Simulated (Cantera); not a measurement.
Mixture: 4.94 % C2H4, 20.0 % O2, 75.1 % N2, at 2850 Torr, adiabatic and at constant volume. Ignition delay is the time to a rise of 400 K.

Model: GRI-Mech 3.0 (53 species, 325 reactions), integrated in Cantera. GRI-Mech 3.0 was tuned for natural gas; its chemistry of ethylene as a main component is partial and can be far from experiment.

**Question.** Predict: delay at 1248 K; delay at 1323 K; delay at 1398 K; delay at 1473 K; delay at 1548 K; delay at 1623 K; delay at 1698 K; apparent activation energy between 1548 and 1698 K.

**Answer.** 
```json
{
  "delay at 1248 K": "0.194 ms",
  "delay at 1323 K": "46.0 µs",
  "delay at 1398 K": "20.8 µs",
  "delay at 1473 K": "12.5 µs",
  "delay at 1548 K": "8.50 µs",
  "delay at 1623 K": "6.22 µs",
  "delay at 1698 K": "4.76 µs",
  "apparent activation energy between 1548 and 1698 K": "84 kJ/mol"
}
```
